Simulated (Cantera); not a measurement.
An isothermal, constant-pressure homogeneous reactor starts with C₂H₆ : O₂ : N₂ = 0.0063 : 0.0068 : 1 (molar parts), equivalence ratio 3.2, at 900 K and 16.0 bar. Integrator tolerance rtol = 1e-08.

Cantera simulation using GRI-Mech 3.0 (53 species, 325 reactions); the numbers are that mechanism's predictions, not measurements. The pressure lies above the range GRI-Mech 3.0 was tuned for (to about 10 atm). Below about 1000 K GRI-Mech 3.0 lacks low-temperature oxidation paths.

What does this change do: 0.008 parts H2 added?


```json
[
 {"quantity": "x(C₂H₆) at 20.0 s", "before": "0.000448 (gas-phase equilibrium 2.76e-8)", "after": "0.00133 (gas-phase equilibrium 3.94e-8)"},
 {"quantity": "x(O₂) at 20.0 s", "before": "1.16e-10 (gas-phase equilibrium <1e-12)", "after": "8.62e-10 (gas-phase equilibrium <1e-12)"},
 {"quantity": "x(H) at 20.0 s", "before": "1.28e-11 (gas-phase equilibrium 3.29e-12)", "after": "3.36e-11 (gas-phase equilibrium 3.88e-12)"},
 {"quantity": "x(C₂H) at 20.0 s", "before": "<1e-12 (gas-phase equilibrium <1e-12)", "after": "<1e-12 (gas-phase equilibrium <1e-12)"},
 {"quantity": "x(CH₃) at 20.0 s", "before": "9.47e-10 (gas-phase equilibrium 9.57e-12)", "after": "3.68e-10 (gas-phase equilibrium 1.14e-11)"},
 {"quantity": "x(CO₂) at 20.0 s", "before": "0.000272 (gas-phase equilibrium 0.00194)", "after": "0.000165 (gas-phase equilibrium 0.00200)"}
]
```
Below about 950 K walls govern HO2 and H2O2 in real vessels.

What does this change do: temperature 900 to 1475 K?


| quantity | before | after |
|---|---|---|
| x(C₂H₆) at 20.0 s | 0.000448 (gas-phase equilibrium 2.76e-8) | 2.10e-7 (gas-phase equilibrium <1e-12) |
| x(O₂) at 20.0 s | 1.16e-10 (gas-phase equilibrium <1e-12) | <1e-12 (gas-phase equilibrium <1e-12) |
| x(H) at 20.0 s | 1.28e-11 (gas-phase equilibrium 3.29e-12) | 3.48e-7 (gas-phase equilibrium 4.33e-7) |
| x(C₂H) at 20.0 s | <1e-12 (gas-phase equilibrium <1e-12) | 6.77e-11 (gas-phase equilibrium <1e-12) |
| x(CH₃) at 20.0 s | 9.47e-10 (gas-phase equilibrium 9.57e-12) | 5.66e-7 (gas-phase equilibrium 6.36e-11) |
| x(CO₂) at 20.0 s | 0.000272 (gas-phase equilibrium 0.00194) | 0.00101 (gas-phase equilibrium 0.000210) |
